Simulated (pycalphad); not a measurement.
An equivalent pycalphad script:

```python
from pycalphad import Database, equilibrium, calculate, variables as v
import numpy as np
db = Database('COST507.tdb')
comps = ['CU', 'SI', 'VA']
phases = ['BCC_A2', 'CU19SI6_ETA', 'CU33SI7_DELTA', 'CU4SI_EPSILON', 'CU56SI11_GAMMA', 'DIAMOND_A4', 'FCC_A1', 'HCP_A3', 'LIQUID']
eq = equilibrium(db, comps, phases, {v.X('SI'): 0.748, v.T: np.arange(2350, 499, -75), v.P: 101325, v.N: 1}, output=['HM', 'SM'])
```

Source of the numbers: pycalphad with the COST 507 light-alloy database (1999); pressure 1 atm. These are 1990s assessments: newer ones move some temperatures and phases. Amounts are mole fractions of atoms. Kinetics are ignored, which matters at the lower temperatures.

Results at three of the temperatures:

```
T = 2125.00 K, P = 101325 Pa, N = 1 mol of atoms
G = -130416 J/mol, H = 85930 J/mol, S = 101.81 J/(mol K)  (SER reference)
chemical potentials (J/mol): Cu -171883, Si -116446
phase             fraction      x(Cu)      x(Si)
LIQUID              1.0000     0.2520     0.7480
```

```
T = 1975.00 K, P = 101325 Pa, N = 1 mol of atoms
G = -115298 J/mol, H = 81692 J/mol, S = 99.74 J/(mol K)  (SER reference)
chemical potentials (J/mol): Cu -156481, Si -101424
phase             fraction      x(Cu)      x(Si)
LIQUID              1.0000     0.2520     0.7480
```

```
T = 1375.00 K, P = 101325 Pa, N = 1 mol of atoms
G = -59796 J/mol, H = 41276 J/mol, S = 73.51 J/(mol K)  (SER reference)
chemical potentials (J/mol): Cu -89418, Si -49816
phase             fraction      x(Cu)      x(Si)
LIQUID              0.5487     0.4592     0.5408
DIAMOND_A4          0.4513       none     1.0000
```

Changes of the phase set, refined by bisection:

```json
[
 {"T (K)": "1528.3", "phases above": "LIQUID", "phases below": "DIAMOND_A4 + LIQUID"},
 {"T (K)": "1073.6", "phases above": "DIAMOND_A4 + LIQUID", "phases below": "CU19SI6_ETA + DIAMOND_A4"}
]
```

Database names, with the compositions (at.%) that they take in these runs: CU19SI6_ETA: Cu 76 Si 24. DIAMOND_A4 is diamond (Si). An entry "none" or "no" means that the model of the phase leaves that element out. The hcp model here describes the intermediate κ phase of Cu-Si.
